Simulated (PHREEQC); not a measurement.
Part of a PHREEQC output (ion-association model, phreeqc.dat) (species under 1e-09 mol/kgw left out):

```
Initial solution 1.

-----------------------------Solution composition------------------------------

	Elements           Molality       Moles

	Ca                1.000e-04   1.000e-04
	K                 2.800e-01   2.800e-01
	Na                6.200e-03   6.200e-03
	P                 1.400e-01   1.400e-01
	S(-2)             3.100e-03   3.100e-03

----------------------------Description of solution----------------------------

                                       pH  =   9.808      Charge balance
                                       pe  =   4.000
    Specific Conductance (µS/cm,  25°C)  = 21745
                        Density (g/cm³)  =   1.01735
                               Volume (L)  =   1.00716
                        Activity of water  =   0.993
                 Ionic strength (mol/kgw)  =   4.041e-01
                       Mass of water (kg)  =   1.000e+00
                 Total alkalinity (eq/kg)  =   1.464e-01
                       Temperature (°C)  =  25.00
                  Electrical balance (eq)  =  -6.909e-11
 Percent error, 100*(Cat-|An|)/(Cat+|An|)  =  -0.00
                               Iterations  =  12
                                  Total H  = 1.111524e+02
                                  Total O  = 5.606632e+01

----------------------------Distribution of species----------------------------

                                               Log       Log       Log    mole V
   Species          Molality    Activity  Molality  Activity     Gamma  cm³/mol

   OH-             9.942e-05   6.459e-05    -4.003    -4.190    -0.187     -3.10
   H2O             5.551e+01   9.929e-01     1.744    -0.003     0.000     18.07
Ca            1.000e-04
   CaPO4-          9.495e-05   6.685e-05    -4.023    -4.175    -0.152     (0)
   CaHPO4          4.006e-06   4.397e-06    -5.397    -5.357     0.040     (0)
   Ca+2            1.043e-06   2.822e-07    -5.982    -6.549    -0.568    -16.94
K             2.800e-01
   K+              2.662e-01   1.754e-01    -0.575    -0.756    -0.181      9.50
   KHPO4-          1.380e-02   9.716e-03    -1.860    -2.013    -0.152     39.14
Na            6.200e-03
   Na+             5.867e-03   4.231e-03    -2.232    -2.374    -0.142     -0.71
   NaHPO4-         3.330e-04   2.344e-04    -3.478    -3.630    -0.152     62.34
P             1.400e-01
   HPO4-2          1.225e-01   2.841e-02    -0.912    -1.546    -0.634      8.99
   KHPO4-          1.380e-02   9.716e-03    -1.860    -2.013    -0.152     39.14
   PO4-3           3.203e-03   8.232e-05    -2.495    -4.084    -1.590    -18.51
   NaHPO4-         3.330e-04   2.344e-04    -3.478    -3.630    -0.152     62.34
   H2PO4-          1.011e-04   7.122e-05    -3.995    -4.147    -0.152     34.24
   CaPO4-          9.495e-05   6.685e-05    -4.023    -4.175    -0.152     (0)
   CaHPO4          4.006e-06   4.397e-06    -5.397    -5.357     0.040     (0)
S(-2)         3.100e-03
   HS-             3.091e-03   2.008e-03    -2.510    -2.697    -0.187     21.17
   S-2             6.717e-06   1.559e-06    -5.173    -5.807    -0.634     (0)
   H2S             2.489e-06   2.732e-06    -5.604    -5.564     0.040     37.16

------------------------------Saturation indices-------------------------------

  Phase               SI** log IAP   log K(298 K,   1 atm)

  H2(g)           -27.66    -30.77   -3.10  H2
  H2O(g)           -1.51     -0.00    1.50  H2O
  H2S(g)           -4.51    -12.51   -7.99  H2S
  Hydroxyapatite    5.26      1.84   -3.42  Ca5(PO4)3OH
  O2(g)           -27.96    -30.85   -2.89  O2
  Sulfur           17.17     22.05    4.88  S

**For a gas, SI = log10(fugacity). Fugacity = pressure * phi / 1 atm.
  For ideal gases, phi = 1.
```

**Question.** What share of the K does its main species hold, and what mean charge does dissolved K carry?

**Answer.** K+ holds 95 % of the K; over all its species the charge per K is 0.90.

No solid was allowed to form. Saturation is exceeded, for instance for Hydroxyapatite; the values hold only as long as no solid forms. Species that the database lacks are ignored. Rows of some solids may be left out of the saturation table. The pe isn't typed and stays at its default of 4, so the indices of metals, sulfur and redox gases mean little. The printed conductance leaves out ions that have no diffusion coefficient in the database.
